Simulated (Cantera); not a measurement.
A perfectly stirred reactor is fed with C2H6 : O2 : N2 = 1 : 6.36 : 23.9 (molar parts), equivalence ratio 0.55, at 10.0 bar; it is adiabatic with a 450 K inlet, and is followed from long to short residence time, starting on the burning branch (τ in s: 0.028, 0.013, 0.0057, 0.0025, 0.0011, 0.00051, 0.00023, 0.0001, 4.6e-05).

Cantera simulation using GRI-Mech 3.0 (53 species, 325 reactions); the numbers are that mechanism's predictions, not measurements.

**Question.** What does this change do: 1.1 parts H2O added?

**Answer.** 
```tsv
quantity	before	after
blow-out, bracketed by the residence times tried	burning at 0.230 ms, out at 0.100 ms	burning at 0.510 ms, out at 0.230 ms
x(C2H6) at τ = 28.0 ms	1.96e-6	2.38e-6
x(O2) at τ = 28.0 ms	0.0901	0.0871
x(H2O) at τ = 28.0 ms	0.0942	0.125
x(CH2CO) at τ = 28.0 ms	4.12e-6	5.07e-6
x(O) at τ = 28.0 ms	2.08e-5	1.39e-5
x(C2H6) at τ = 1.10 ms	2.17e-5	2.89e-5
x(O2) at τ = 1.10 ms	0.0914	0.0888
x(H2O) at τ = 1.10 ms	0.0935	0.124
x(CH2CO) at τ = 1.10 ms	4.15e-5	5.51e-5
x(O) at τ = 1.10 ms	0.000126	7.99e-5
```
